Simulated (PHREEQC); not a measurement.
PHREEQC input (ion-association model, wateq4f.dat):

```
SOLUTION 1
  temp 80
  units mol/kgw
  pH 7 charge
  Cl 0.068
  S(6) 0.0112
  Cu(2) 0.002
  Na 0.0184
END
```

Output:

```
Initial solution 1.

-----------------------------Solution composition------------------------------

	Elements           Molality       Moles

	Cl                6.800e-02   6.800e-02
	Cu(2)             2.000e-03   2.000e-03
	Na                1.840e-02   1.840e-02
	S(6)              1.120e-02   1.120e-02

----------------------------Description of solution----------------------------

                                       pH  =   1.324      Charge balance
                                       pe  =   4.000
                        Activity of water  =   0.997
                 Ionic strength (mol/kgw)  =   8.173e-02
                       Mass of water (kg)  =   1.000e+00
                 Total alkalinity (eq/kg)  =  -6.800e-02
                       Temperature (°C)  =  80.00
                  Electrical balance (eq)  =  -4.821e-13
 Percent error, 100*(Cat-|An|)/(Cat+|An|)  =  -0.00
                               Iterations  =   8
                                  Total H  = 1.110804e+02
                                  Total O  = 5.555102e+01

----------------------------Distribution of species----------------------------

                                               Log       Log       Log    mole V
   Species          Molality    Activity  Molality  Activity     Gamma  cm³/mol

   H+              5.803e-02   4.746e-02    -1.236    -1.324    -0.087      0.00
   OH-             6.799e-12   5.134e-12   -11.168   -11.290    -0.122     (0)
   H2O             5.551e+01   9.973e-01     1.744    -0.001     0.000     18.54
Cl            6.800e-02
   Cl-             6.717e-02   5.087e-02    -1.173    -1.294    -0.121     (0)
   CuCl+           7.743e-04   5.904e-04    -3.111    -3.229    -0.118     (0)
   CuCl2           2.615e-05   2.664e-05    -4.583    -4.574     0.008     (0)
   CuCl3-          1.436e-08   1.095e-08    -7.843    -7.961    -0.118     (0)
   CuCl4-2         2.254e-11   8.178e-12   -10.647   -11.087    -0.440     (0)
Cu(2)         2.000e-03
   Cu+2            1.150e-03   4.439e-04    -2.939    -3.353    -0.413     (0)
   CuCl+           7.743e-04   5.904e-04    -3.111    -3.229    -0.118     (0)
   CuSO4           4.975e-05   5.070e-05    -4.303    -4.295     0.008     (0)
   CuCl2           2.615e-05   2.664e-05    -4.583    -4.574     0.008     (0)
   CuCl3-          1.436e-08   1.095e-08    -7.843    -7.961    -0.118     (0)
   CuOH+           1.223e-10   9.328e-11    -9.912   -10.030    -0.118     (0)
   CuCl4-2         2.254e-11   8.178e-12   -10.647   -11.087    -0.440     (0)
   Cu2(OH)2+2      1.083e-12   3.827e-13   -11.965   -12.417    -0.452     (0)
   Cu(OH)2         4.019e-15   4.096e-15   -14.396   -14.388     0.008     (0)
   Cu(OH)3-        6.727e-27   5.186e-27   -26.172   -26.285    -0.113     (0)
   Cu(OH)4-2       6.156e-38   2.175e-38   -37.211   -37.663    -0.452     (0)
H(0)          1.971e-14
   H2              9.855e-15   1.004e-14   -14.006   -13.998     0.008     (0)
Na            1.840e-02
   Na+             1.835e-02   1.419e-02    -1.736    -1.848    -0.112     (0)
   NaSO4-          4.961e-05   3.875e-05    -4.304    -4.412    -0.107     (0)
O(0)          0.000e+00
   O2              0.000e+00   0.000e+00   -49.409   -49.401     0.008     (0)
S(6)          1.120e-02
   HSO4-           9.974e-03   7.675e-03    -2.001    -2.115    -0.114     (0)
   SO4-2           1.127e-03   4.059e-04    -2.948    -3.392    -0.444     (0)
   CuSO4           4.975e-05   5.070e-05    -4.303    -4.295     0.008     (0)
   NaSO4-          4.961e-05   3.875e-05    -4.304    -4.412    -0.107     (0)

------------------------------Saturation indices-------------------------------

  Phase               SI** log IAP   log K(353 K,   1 atm)

  Antlerite       -16.45     -8.16    8.29  Cu3(OH)4SO4
  Atacamite        -9.24     -4.03    5.21  Cu2(OH)3Cl
  Brochantite     -24.21     -8.87   15.34  Cu4(OH)6SO4
  Chalcanthite     -4.27     -6.75   -2.48  CuSO4:5H2O
  Cu(OH)2          -7.61     -0.71    6.90  Cu(OH)2
  CuOCuSO4        -14.92     -7.45    7.47  CuO:CuSO4
  CuSO4            -7.68     -6.74    0.94  CuSO4
  H2(g)           -10.65    -14.00   -3.35  H2
  H2O(g)           -0.31     -0.00    0.31  H2O
  Halite           -4.83     -3.14    1.69  NaCl
  Langite         -21.14     -8.87   12.27  Cu4(OH)6SO4:H2O
  Melanothallite   -8.26     -5.94    2.32  CuCl2
  Mirabilite       -8.15     -7.10    1.05  Na2SO4:10H2O
  O2(g)           -46.30    -49.40   -3.11  O2
  Tenorite         -6.59     -0.71    5.88  CuO
  Thenardite       -6.84     -7.09   -0.24  Na2SO4

**For a gas, SI = log10(fugacity). Fugacity = pressure * phi / 1 atm.
  For ideal gases, phi = 1.
```

This is a speciation only: nothing precipitates in the calculation. Away from 25 °C the constants follow the database's enthalpies or fits; those with neither stay at their 25 °C values. Rows of some solids may be left out of the saturation table. The pe isn't typed and stays at its default of 4, so the indices of metals, sulfur and redox gases mean little. Solids whose constants lack an enthalpy keep their 25 °C log K in the table.
